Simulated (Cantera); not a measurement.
What does this Cantera script print?

```python
import numpy as np
import cantera as ct

gas_names = [...]  # 109 gases of nasa_gas.yaml made of C, Cl, H, Si
cond_names = """
    C(gr) C6H6(L) C7H8(L) C8H18(L),n-octa Si(cr) Si(L) SiC(b)
""".split()


# ... load() reads the species with a 1 bar reference pressure and builds the phases ...
atoms = {
    'CH3SiCl3': {'C': 1, 'H': 3, 'Si': 1, 'CL': 3},
    'HCl': {'H': 1, 'CL': 1},
    'H2': {'H': 2},
}
top_T = {'C(gr)': 4500, 'SiC(b)': 3050}  # K; cautious upper limits of use, not melting points


# ... equilibrate(T, P, feed) seeds the gas with the atoms and calls Mixture.equilibrate('TP', solver="vcs", rtol=1e-11, max_steps=5000) ...
results = []
P = 14000  # Pa
for T in [1600, 1675, 1750, 1825, 1900, 1975, 2050, 2125, 2200, 2275, 2350]:
    for m in [190, 250, 320, 420, 540, 710, 920, 1200, 1600]:
        feed = {'CH3SiCl3': 1, 'HCl': 0.043, 'H2': m}  # mol
        mix = equilibrate(T, P, feed)
        results.append((T, P, feed, dict(zip(mix.species_names, mix.species_moles))))

for T, P, feed, n in results:
    print(f"{T:7g} {feed['H2']:10.4g}  " + (" + ".join(c for c in cond_names if n.get(c, 0) > 1e-12) or "gas only"))
```

It prints:

```
   1600        190  SiC(b)
   1600        250  SiC(b)
   1600        320  SiC(b)
   1600        420  SiC(b)
   1600        540  SiC(b)
   1600        710  SiC(b)
   1600        920  SiC(b)
   1600       1200  SiC(b)
   1600       1600  SiC(b)
   1675        190  SiC(b)
   1675        250  SiC(b)
   1675        320  SiC(b)
   1675        420  SiC(b)
   1675        540  SiC(b)
   1675        710  SiC(b)
   1675        920  SiC(b)
   1675       1200  SiC(b)
   1675       1600  SiC(b)
   1750        190  SiC(b)
   1750        250  SiC(b)
   1750        320  SiC(b)
   1750        420  SiC(b)
   1750        540  SiC(b)
   1750        710  SiC(b)
   1750        920  SiC(b)
   1750       1200  SiC(b)
   1750       1600  SiC(b)
   1825        190  SiC(b)
   1825        250  SiC(b)
   1825        320  SiC(b)
   1825        420  SiC(b)
   1825        540  SiC(b)
   1825        710  SiC(b)
   1825        920  SiC(b)
   1825       1200  SiC(b)
   1825       1600  SiC(b)
   1900        190  SiC(b)
   1900        250  SiC(b)
   1900        320  SiC(b)
   1900        420  SiC(b)
   1900        540  SiC(b)
   1900        710  SiC(b)
   1900        920  SiC(b)
   1900       1200  SiC(b)
   1900       1600  SiC(b)
   1975        190  SiC(b)
   1975        250  SiC(b)
   1975        320  SiC(b)
   1975        420  SiC(b)
   1975        540  SiC(b)
   1975        710  SiC(b)
   1975        920  SiC(b)
   1975       1200  SiC(b)
   1975       1600  SiC(b)
   2050        190  SiC(b)
   2050        250  SiC(b)
   2050        320  SiC(b)
   2050        420  SiC(b)
   2050        540  SiC(b)
   2050        710  SiC(b)
   2050        920  SiC(b)
   2050       1200  SiC(b)
   2050       1600  SiC(b)
   2125        190  SiC(b)
   2125        250  SiC(b)
   2125        320  SiC(b)
   2125        420  SiC(b)
   2125        540  SiC(b)
   2125        710  SiC(b)
   2125        920  SiC(b)
   2125       1200  SiC(b)
   2125       1600  SiC(b)
   2200        190  SiC(b)
   2200        250  SiC(b)
   2200        320  SiC(b)
   2200        420  SiC(b)
   2200        540  SiC(b)
   2200        710  SiC(b)
   2200        920  SiC(b)
   2200       1200  gas only
   2200       1600  gas only
   2275        190  SiC(b)
   2275        250  SiC(b)
   2275        320  SiC(b)
   2275        420  SiC(b)
   2275        540  gas only
   2275        710  gas only
   2275        920  gas only
   2275       1200  gas only
   2275       1600  gas only
   2350        190  SiC(b)
   2350        250  gas only
   2350        320  gas only
   2350        420  gas only
   2350        540  gas only
   2350        710  gas only
   2350        920  gas only
   2350       1200  gas only
   2350       1600  gas only
```

Equilibrium computed with Cantera from the NASA thermochemical tables; the gas is ideal and each condensed phase is pure. The feed counts by its element totals alone. The tables' values for SiCl3 are old estimates.
